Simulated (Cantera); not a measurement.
Source: NASA polynomial tables (part measured, part estimated), evaluated in Cantera. Values are per mole of reaction as written; species without (g) are pure solids or liquids, kept so even where they would boil at 1 bar.

Problem. Between 300 and 748 K, where is each reaction favourable under standard conditions?
- 3 H₂O(g) + 3 Hg + N₂(g) → 3 HgO + 2 NH₃(g)

Solution. 
- 3 H₂O(g) + 3 Hg + N₂(g) → 3 HgO + 2 NH₃(g): ΔG° is 478 kJ at 300 K and 650 kJ at 748 K; it stays positive (K < 1). ΔH° is 371 kJ and ΔS° -374 J/K at 748 K.
